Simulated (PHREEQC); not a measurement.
PHREEQC input (ion-association model, phreeqc.dat):

```
SOLUTION 1
  temp 25
  units mmol/kgw
  pH 7 charge
  F 155.2
  N(-3) 51.7
  Si 25
END
```

Output (species under 1e-10 mol/kgw left out):

```
Initial solution 1.

-----------------------------Solution composition------------------------------

	Elements           Molality       Moles

	F                 1.552e-01   1.552e-01
	N(-3)             5.170e-02   5.170e-02
	Si                2.500e-02   2.500e-02

----------------------------Description of solution----------------------------

                                       pH  =   3.069      Charge balance
                                       pe  =   4.000
    Specific Conductance (µS/cm,  25°C)  = 3696
                        Density (g/cm³)  =   0.99957
                               Volume (L)  =   1.00503
                        Activity of water  =   0.999
                 Ionic strength (mol/kgw)  =   7.763e-02
                       Mass of water (kg)  =   1.000e+00
                 Total alkalinity (eq/kg)  =  -1.035e-01
                       Temperature (°C)  =  25.00
                  Electrical balance (eq)  =   5.704e-15
 Percent error, 100*(Cat-|An|)/(Cat+|An|)  =   0.00
                               Iterations  =  16
                                  Total H  = 1.112235e+02
                                  Total O  = 5.550660e+01

----------------------------Distribution of species----------------------------

                                               Log       Log       Log    mole V
   Species          Molality    Activity  Molality  Activity     Gamma  cm³/mol

   H+              1.022e-03   8.538e-04    -2.991    -3.069    -0.078      0.00
   H2O             5.551e+01   9.986e-01     1.744    -0.001     0.000     18.07
F             1.552e-01
   SiF6-2          2.490e-02   1.015e-02    -1.604    -1.994    -0.390     43.50
   F-              2.881e-03   2.249e-03    -2.540    -2.648    -0.108     -1.08
   HF              2.828e-03   2.879e-03    -2.548    -2.541     0.008     12.50
   HF2-            3.122e-05   2.484e-05    -4.506    -4.605    -0.099     22.29
N(-3)         5.170e-02
   NH4+            5.170e-02   3.961e-02    -1.287    -1.402    -0.116     18.15
   NH3             2.597e-08   2.644e-08    -7.586    -7.578     0.008     24.42
Si            2.500e-02
   SiF6-2          2.490e-02   1.015e-02    -1.604    -1.994    -0.390     43.50
   H4SiO4          9.530e-05   9.702e-05    -4.021    -4.013     0.008     52.08

------------------------------Saturation indices-------------------------------

  Phase               SI** log IAP   log K(298 K,   1 atm)

  Chalcedony       -0.46     -4.01   -3.55  SiO2
  H2(g)           -14.19    -17.29   -3.10  H2
  H2O(g)           -1.50     -0.00    1.50  H2O
  NH3(g)           -9.37     -7.58    1.80  NH3
  O2(g)           -54.91    -57.81   -2.89  O2
  Quartz           -0.03     -4.01   -3.98  SiO2
  SiO2(a)          -1.30     -4.01   -2.71  SiO2

**For a gas, SI = log10(fugacity). Fugacity = pressure * phi / 1 atm.
  For ideal gases, phi = 1.
```

This is a speciation only: nothing precipitates in the calculation. Species that the database lacks are ignored. SiF6-2 is the database's only silicon fluoride. Rows of some solids may be left out of the saturation table. The pe isn't typed and stays at its default of 4, so the indices of metals, sulfur and redox gases mean little. The printed conductance leaves out ions that have no diffusion coefficient in the database.
